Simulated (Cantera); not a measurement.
An isothermal, constant-pressure homogeneous reactor starts with CH4 : CO2 : N2 = 1 : 0.74 : 0.027 (molar parts), at 1925 K and 1580 Torr.

Model: GRI-Mech 3.0 (53 species, 325 reactions), integrated in Cantera.

x: mole fraction; the columns are a selection and need not sum to one.

```csv
t (s),x CH4,x CO2,x CH2CO,x HO2,x H2
0.000900,0.0798,0.153,9.77e-5,6.95e-12,0.338
0.00175,0.0417,0.0806,0.000132,6.35e-12,0.324
0.00339,0.0247,0.0419,0.000132,5.01e-12,0.329
0.00658,0.0195,0.0310,9.72e-5,3.15e-12,0.359
0.0128,0.0165,0.0237,6.07e-5,1.62e-12,0.397
0.0248,0.0133,0.0163,3.31e-5,<1e-12,0.437
0.0481,0.00999,0.00985,1.58e-5,<1e-12,0.473
0.0935,0.00714,0.00493,6.74e-6,<1e-12,0.500
0.181,…,…,…,<1e-12,0.518
0.352,0.00398,0.000375,1.14e-6,<1e-12,0.527
0.684,0.00369,…,8.04e-7,<1e-12,0.529
1.33,0.00367,1.25e-6,7.84e-7,<1e-12,0.529
2.58,0.00367,1.15e-6,7.84e-7,<1e-12,0.529
5.00,0.00367,1.15e-6,7.84e-7,<1e-12,0.529
```

Problem. What belongs in the gaps?

Solution. 
- 0.181, x CH4: 0.00508
- 0.181, x CO2: 0.00182
- 0.181, x CH2CO: 2.64e-6
- 0.684, x CO2: 2.30e-5
